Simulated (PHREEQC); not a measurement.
PHREEQC input (ion-association model, wateq4f.dat):

```
SOLUTION 1
  temp 20
  units mmol/kgw
  pH 7 charge
  C(4) 28
  Na 62
  S(6) 17
  Cl 7.4
  K 7.4
END
```

Output (species under 1e-12 mol/kgw left out):

```
Initial solution 1.

-----------------------------Solution composition------------------------------

	Elements           Molality       Moles

	C(4)              2.800e-02   2.800e-02
	Cl                7.400e-03   7.400e-03
	K                 7.400e-03   7.400e-03
	Na                6.200e-02   6.200e-02
	S(6)              1.700e-02   1.700e-02

----------------------------Description of solution----------------------------

                                       pH  =   8.117      Charge balance
                                       pe  =   4.000
                        Activity of water  =   0.998
                 Ionic strength (mol/kgw)  =   8.204e-02
                       Mass of water (kg)  =   1.000e+00
                 Total alkalinity (eq/kg)  =   2.800e-02
                       Total CO2 (mol/kg)  =   2.800e-02
                       Temperature (°C)  =  20.00
                  Electrical balance (eq)  =  -3.072e-11
 Percent error, 100*(Cat-|An|)/(Cat+|An|)  =  -0.00
                               Iterations  =   6
                                  Total H  = 1.110397e+02
                                  Total O  = 5.565783e+01

----------------------------Distribution of species----------------------------

                                               Log       Log       Log    mole V
   Species          Molality    Activity  Molality  Activity     Gamma  cm³/mol

   OH-             1.139e-06   8.864e-07    -5.943    -6.052    -0.109     (0)
   H+              9.159e-09   7.644e-09    -8.038    -8.117    -0.079      0.00
   H2O             5.551e+01   9.980e-01     1.744    -0.001     0.000     18.05
C(4)          2.800e-02
   HCO3-           2.667e-02   2.137e-02    -1.574    -1.670    -0.096     (0)
   NaHCO3          5.595e-04   5.702e-04    -3.252    -3.244     0.008     (0)
   CO2             3.870e-04   3.944e-04    -3.412    -3.404     0.008     (0)
   CO3-2           2.854e-04   1.178e-04    -3.544    -3.929    -0.385     (0)
   NaCO3-          1.004e-04   8.049e-05    -3.998    -4.094    -0.096     (0)
Cl            7.400e-03
   Cl-             7.400e-03   5.773e-03    -2.131    -2.239    -0.108     (0)
K             7.400e-03
   K+              7.132e-03   5.564e-03    -2.147    -2.255    -0.108     (0)
   KSO4-           2.681e-04   2.149e-04    -3.572    -3.668    -0.096     (0)
Na            6.200e-02
   Na+             5.961e-02   4.744e-02    -1.225    -1.324    -0.099     (0)
   NaSO4-          1.726e-03   1.383e-03    -2.763    -2.859    -0.096     (0)
   NaHCO3          5.595e-04   5.702e-04    -3.252    -3.244     0.008     (0)
   NaCO3-          1.004e-04   8.049e-05    -3.998    -4.094    -0.096     (0)
S(6)          1.700e-02
   SO4-2           1.501e-02   6.007e-03    -1.824    -2.221    -0.398     (0)
   NaSO4-          1.726e-03   1.383e-03    -2.763    -2.859    -0.096     (0)
   KSO4-           2.681e-04   2.149e-04    -3.572    -3.668    -0.096     (0)
   HSO4-           5.072e-09   4.012e-09    -8.295    -8.397    -0.102     (0)

------------------------------Saturation indices-------------------------------

  Phase               SI** log IAP   log K(293 K,   1 atm)

  CO2(g)           -2.00     -3.40   -1.41  CO2
  H2(g)           -24.23    -27.36   -3.13  H2
  H2O(g)           -1.64     -0.00    1.64  H2O
  Halite           -5.13     -3.56    1.57  NaCl
  Mirabilite       -3.53     -4.88   -1.35  Na2SO4:10H2O
  Nahcolite        -2.40     -2.99   -0.59  NaHCO3
  Natron           -5.08     -6.59   -1.51  Na2CO3:10H2O
  O2(g)           -36.45    -39.30   -2.85  O2
  Thenardite       -4.70     -4.87   -0.17  Na2SO4
  Thermonatrite    -6.74     -6.58    0.16  Na2CO3:H2O
  Trona            -9.00     -9.57   -0.57  NaHCO3:Na2CO3:2H2O

**For a gas, SI = log10(fugacity). Fugacity = pressure * phi / 1 atm.
  For ideal gases, phi = 1.
```

No solid was allowed to form. Rows of some solids may be left out of the saturation table. The pe isn't typed and stays at its default of 4, so the indices of metals, sulfur and redox gases mean little.
